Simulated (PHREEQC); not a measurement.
Part of a PHREEQC output (ion-association model, phreeqc.dat) (species under 1e-09 mol/kgw left out):

```
Initial solution 1.

-----------------------------Solution composition------------------------------

	Elements           Molality       Moles

	B                 5.900e-04   5.900e-04
	Cl                6.600e-05   6.600e-05
	Cu(2)             8.300e-03   8.300e-03
	F                 2.360e-03   2.360e-03
	Na                6.600e-05   6.600e-05
	S(6)              8.300e-03   8.300e-03

----------------------------Description of solution----------------------------

                                       pH  =   3.090      Charge balance
                                       pe  =   4.000
    Specific Conductance (µS/cm,  20°C)  = 1479
                        Density (g/cm³)  =   0.99961
                               Volume (L)  =   1.00180
                        Activity of water  =   1.000
                 Ionic strength (mol/kgw)  =   2.502e-02
                       Mass of water (kg)  =   1.000e+00
                 Total alkalinity (eq/kg)  =  -2.360e-03
                       Temperature (°C)  =  20.00
                  Electrical balance (eq)  =   2.784e-15
 Percent error, 100*(Cat-|An|)/(Cat+|An|)  =   0.00
                               Iterations  =   8
                                  Total H  = 1.110162e+02
                                  Total O  = 5.554101e+01

----------------------------Distribution of species----------------------------

                                               Log       Log       Log    mole V
   Species          Molality    Activity  Molality  Activity     Gamma  cm³/mol

   H+              9.213e-04   8.125e-04    -3.036    -3.090    -0.055      0.00
   H2O             5.551e+01   9.997e-01     1.744    -0.000     0.000     18.05
B             5.900e-04
   H3BO3           5.171e-04   5.200e-04    -3.286    -3.284     0.003     38.83
   BF4-            4.243e-05   3.651e-05    -4.372    -4.438    -0.065     (0)
   BF2(OH)2-       1.613e-05   1.388e-05    -4.792    -4.858    -0.065     (0)
   BF3OH-          1.417e-05   1.219e-05    -4.849    -4.914    -0.065     (0)
   BF(OH)3-        2.049e-07   1.763e-07    -6.688    -6.754    -0.065     (0)
Cl            6.600e-05
   Cl-             6.553e-05   5.617e-05    -4.184    -4.250    -0.067     18.02
   CuCl+           4.731e-07   4.061e-07    -6.325    -6.391    -0.066      2.14
Cu(2)         8.300e-03
   Cu+2            6.045e-03   3.446e-03    -2.219    -2.463    -0.244    -26.23
   CuSO4           2.192e-03   2.204e-03    -2.659    -2.657     0.003     12.42
   CuF+            6.247e-05   5.375e-05    -4.204    -4.270    -0.065     (0)
   CuCl+           4.731e-07   4.061e-07    -6.325    -6.391    -0.066      2.14
   CuOH+           4.939e-08   4.240e-08    -7.306    -7.373    -0.066     (0)
F             2.360e-03
   F-              1.050e-03   8.981e-04    -2.979    -3.047    -0.068     -1.27
   HF              9.954e-04   1.001e-03    -3.002    -2.999     0.003     12.26
   CuF+            6.247e-05   5.375e-05    -4.204    -4.270    -0.065     (0)
   BF4-            4.243e-05   3.651e-05    -4.372    -4.438    -0.065     (0)
   BF2(OH)2-       1.613e-05   1.388e-05    -4.792    -4.858    -0.065     (0)
   BF3OH-          1.417e-05   1.219e-05    -4.849    -4.914    -0.065     (0)
   HF2-            3.845e-06   3.309e-06    -5.415    -5.480    -0.065     21.92
   BF(OH)3-        2.049e-07   1.763e-07    -6.688    -6.754    -0.065     (0)
   NaF             2.880e-08   2.897e-08    -7.541    -7.538     0.003      7.06
Na            6.600e-05
   Na+             6.495e-05   5.605e-05    -4.187    -4.251    -0.064     -1.58
   NaSO4-          1.019e-06   8.827e-07    -5.992    -6.054    -0.063     14.96
   NaF             2.880e-08   2.897e-08    -7.541    -7.538     0.003      7.06
S(6)          8.300e-03
   SO4-2           5.840e-03   3.245e-03    -2.234    -2.489    -0.255     14.25
   CuSO4           2.192e-03   2.204e-03    -2.659    -2.657     0.003     12.42
   HSO4-           2.677e-04   2.304e-04    -3.572    -3.638    -0.065     40.02
   NaSO4-          1.019e-06   8.827e-07    -5.992    -6.054    -0.063     14.96

------------------------------Saturation indices-------------------------------

  Phase               SI** log IAP   log K(293 K,   1 atm)

  H2(g)           -14.22    -17.31   -3.09  H2
  H2O(g)           -1.63     -0.00    1.63  H2O
  Halite          -10.07     -8.50    1.57  NaCl
  O2(g)           -56.55    -59.40   -2.85  O2

**For a gas, SI = log10(fugacity). Fugacity = pressure * phi / 1 atm.
  For ideal gases, phi = 1.
```

### Question
What share of the F does its main species hold, and what mean charge does dissolved F carry?

### Answer
F- holds 44 % of the F; over all its species the charge per F is -0.45.

This is a speciation only: nothing precipitates in the calculation. Real BF4- forms and hydrolyses slowly; the run takes it at equilibrium. Rows of some solids may be left out of the saturation table. The pe isn't typed and stays at its default of 4, so the indices of metals, sulfur and redox gases mean little.
